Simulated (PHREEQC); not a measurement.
PHREEQC input (ion-association model, wateq4f.dat):

```
SOLUTION_MASTER_SPECIES
  Tma  Tma+  0  Tma  74.145  # tetramethylammonium, taken as a free cation
SOLUTION_SPECIES
  Tma+ = Tma+
    -log_k 0
    -gamma 4.0 0
SOLUTION 1
  temp 25
  units mol/kgw
  pH 7 charge
  Tma 0.12
  Si 0.00074
  K 0.00728
  C(4) 0.0029
END
```

Output (species under 1e-12 mol/kgw left out):

```
Initial solution 1.

-----------------------------Solution composition------------------------------

	Elements           Molality       Moles

	C(4)              2.900e-03   2.900e-03
	K                 7.280e-03   7.280e-03
	Si                7.400e-04   7.400e-04
	Tma               1.200e-01   1.200e-01

----------------------------Description of solution----------------------------

                                       pH  =  12.952      Charge balance
                                       pe  =   4.000
                        Activity of water  =   0.996
                 Ionic strength (mol/kgw)  =   1.306e-01
                       Mass of water (kg)  =   1.000e+00
                 Total alkalinity (eq/kg)  =   1.273e-01
                       Total CO2 (mol/kg)  =   2.900e-03
                       Temperature (°C)  =  25.00
                  Electrical balance (eq)  =  -3.107e-14
 Percent error, 100*(Cat-|An|)/(Cat+|An|)  =  -0.00
                               Iterations  =  11
                                  Total H  = 1.111346e+02
                                  Total O  = 5.563820e+01

----------------------------Distribution of species----------------------------

                                               Log       Log       Log    mole V
   Species          Molality    Activity  Molality  Activity     Gamma  cm³/mol

   OH-             1.203e-01   8.916e-02    -0.920    -1.050    -0.130     (0)
   H2O             5.551e+01   9.957e-01     1.744    -0.002     0.000     18.07
C(4)          2.900e-03
   CO3-2           2.897e-03   1.030e-03    -2.538    -2.987    -0.449     (0)
   HCO3-           3.179e-06   2.455e-06    -5.498    -5.610    -0.112     (0)
K             7.280e-03
   K+              7.280e-03   5.419e-03    -2.138    -2.266    -0.128     (0)
Si            7.400e-04
   H2SiO4-2        4.159e-04   1.478e-04    -3.381    -3.830    -0.449     (0)
   H3SiO4-         3.239e-04   2.429e-04    -3.490    -3.614    -0.125     (0)
   H4SiO4          1.788e-07   1.842e-07    -6.748    -6.735     0.013     (0)
Tma           1.200e-01
   Tma+            1.200e-01   8.999e-02    -0.921    -1.046    -0.125     (0)

------------------------------Saturation indices-------------------------------

  Phase               SI** log IAP   log K(298 K,   1 atm)

  Chalcedony       -3.18     -6.73   -3.55  SiO2
  CO2(g)          -10.74    -12.21   -1.47  CO2
  Cristobalite     -3.14     -6.73   -3.59  SiO2
  H2(g)           -33.90    -37.05   -3.15  H2
  H2O(g)           -1.51     -0.00    1.51  H2O
  O2(g)           -15.39    -18.28   -2.89  O2
  Quartz           -2.75     -6.73   -3.98  SiO2
  Silicagel        -3.71     -6.73   -3.02  SiO2
  SiO2(a)          -4.02     -6.73   -2.71  SiO2

**For a gas, SI = log10(fugacity). Fugacity = pressure * phi / 1 atm.
  For ideal gases, phi = 1.
```

Precipitation was switched off in this run. (CH3)4N+ isn't in the database: it is added as a free cation with an ion size of 4 Å. Rows of some solids may be left out of the saturation table. The pe isn't typed and stays at its default of 4, so the indices of metals, sulfur and redox gases mean little.
